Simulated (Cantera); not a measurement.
Cantera with NASA thermochemical tables; ideal gases at 1 bar, condensed phases pure. Values are per mole of reaction as written; species without (g) are pure solids or liquids, kept so even where they would boil at 1 bar. NbO: taken at fixed stoichiometry.

5 O(g) + 2 Nb → Nb₂O₅

| T (K) | ΔH° (kJ) | ΔS° (J/K) | ΔG° (kJ) | log10 K | condensed phases |
|---|---|---|---|---|---|
| 300 | … | … | … | … | Nb(s), Nb₂O₅(s) |
| 1923 | -3016.8 | -670.4 | -1727.7 | 46.93 | Nb(s), Nb₂O₅(l) |
| 1973 | -3013.2 | -668.5 | -1694.2 | 44.85 | Nb(s), Nb₂O₅(l) |
| 2023 | -3009.6 | -666.8 | -1660.8 | 42.88 | Nb(s), Nb₂O₅(l) |
| 2073 | -3006.1 | -665.0 | -1627.5 | 41.01 | Nb(s), Nb₂O₅(l) |
| 2123 | -3002.6 | -663.4 | -1594.3 | 39.23 | Nb(s), Nb₂O₅(l) |
| 2173 | -2999.2 | -661.8 | -1561.2 | 37.53 | Nb(s), Nb₂O₅(l) |
| 2223 | … | … | … | … | Nb(s), Nb₂O₅(l) |
| 2273 | … | … | … | … | Nb(s), Nb₂O₅(l) |
| 2323 | -2989.1 | -657.3 | -1462.2 | 32.88 | Nb(s), Nb₂O₅(l) |
| 2373 | -2985.9 | -655.9 | -1429.4 | 31.46 | Nb(s), Nb₂O₅(l) |

Q: Some entries are withheld; supply them.

A: 
- 300, ΔH° (kJ): -3145.5
- 300, ΔS° (J/K): -741.0
- 300, ΔG° (kJ): -2923.2
- 300, log10 K: 508.96
- 2223, ΔH° (kJ): -2995.8
- 2223, ΔS° (J/K): -660.2
- 2223, ΔG° (kJ): -1528.1
- 2223, log10 K: 35.91
- 2273, ΔH° (kJ): -2992.4
- 2273, ΔS° (J/K): -658.7
- 2273, ΔG° (kJ): -1495.1
- 2273, log10 K: 34.36
